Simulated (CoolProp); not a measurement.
The fluid at 277.35 K and 0.00573 MPa is compressed adiabatically to 0.0137 MPa with isentropic efficiency 1. The same conditions are run with several fluids, on thermodynamics alone (safety and materials aside).

The numbers come from the reference Helmholtz-energy equation of state of each fluid (isohexane: Lemmon 2006; R125: Lemmon 2005; CHF3 (R23): Penoncello 2003; isobutane: Bücker 2006; chloromethane (R40): Thol 2014) in CoolProp.

**Question.** Rank isohexane, R125, CHF3 (R23), isobutane, chloromethane (R40) by work (kJ/kg), highest first.

**Answer.** chloromethane (R40) (43.5), isobutane (35.9), CHF3 (R23) (30.9), isohexane (23.8), R125 (17.4)

| fluid | final temperature (K) | final density (kg/m³) |
|---|---|---|
| isohexane | 292.7 | 0.490 |
| R125 | 300.0 | 0.661 |
| CHF3 (R23) | 319.7 | 0.361 |
| isobutane | 299.7 | 0.321 |
| chloromethane (R40) | 330.9 | 0.252 |
